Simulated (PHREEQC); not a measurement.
**Nickel, zinc or cadmium bath: speciation**

Make-up at 79 °C: 0.00081 mol ZnSO4 and 8.7e-06 mol NaOH per kg of water. Closed to the air; pH follows from the charge balance.

All values are PHREEQC results (ion-association model, wateq4f.dat), not measurements.

Problem. Give the saturation index SI = log(IAP/K) of Zincite(c) (ZnO), Goslarite (ZnSO4:7H2O), before anything precipitates. Which could form?

Solution. Zincite(c) -0.49; Goslarite -4.94. All of them are undersaturated. (pH 5.73.)

At this temperature some constants are extrapolated from 25 °C, and those without enthalpy data are left unchanged.
